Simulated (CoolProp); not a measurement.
A single-stage vapour-compression cycle with the fluid: evaporating at 319.15 K (dew point), condensing at 381.15 K (bubble point), superheat 5 K, subcooling 8 K, compressor efficiency 0.65, no pressure losses. The same conditions are run with several fluids, on thermodynamics alone (safety and materials aside).

Model: reference Helmholtz-energy equation of state of each fluid (R1336mzz(E): Akasaka 2023; diethyl ether: Thol 2014; chloromethane (R40): Thol 2014; cyclopropane: Polt 1992; R113: Marx 1992; R141b: Lemmon 2006), in CoolProp. The equations of Platzer and Polt are older, rougher fits.

```json
[
 {"fluid": "R1336mzz(E)", "cooling COP": "2.04", "pressure ratio": "4.64", "discharge temperature (K)": "384.4", "refrigerating effect (kJ/kg)": "___", "volumetric capacity (kJ/m³)": "1680"},
 {"fluid": "diethyl ether", "cooling COP": "___", "pressure ratio": "5.21", "discharge temperature (K)": "383.0", "refrigerating effect (kJ/kg)": "220", "volumetric capacity (kJ/m³)": "963"},
 {"fluid": "chloromethane (R40)", "cooling COP": "2.52", "pressure ratio": "3.68", "discharge temperature (K)": "449.3", "refrigerating effect (kJ/kg)": "253", "volumetric capacity (kJ/m³)": "5660"},
 {"fluid": "cyclopropane", "cooling COP": "2.26", "pressure ratio": "___", "discharge temperature (K)": "___", "refrigerating effect (kJ/kg)": "___", "volumetric capacity (kJ/m³)": "5270"},
 {"fluid": "R113", "cooling COP": "2.63", "pressure ratio": "5.46", "discharge temperature (K)": "383.7", "refrigerating effect (kJ/kg)": "___", "volumetric capacity (kJ/m³)": "665"},
 {"fluid": "R141b", "cooling COP": "2.73", "pressure ratio": "5.00", "discharge temperature (K)": "400.2", "refrigerating effect (kJ/kg)": "153", "volumetric capacity (kJ/m³)": "1130"}
]
```

Q: What belongs in the gaps?

A: 
- R1336mzz(E), refrigerating effect (kJ/kg): 63.7
- diethyl ether, cooling COP: 2.55
- cyclopropane, pressure ratio: 3.41
- cyclopropane, discharge temperature (K): 409.1
- cyclopropane, refrigerating effect (kJ/kg): 227
- R113, refrigerating effect (kJ/kg): 95.8
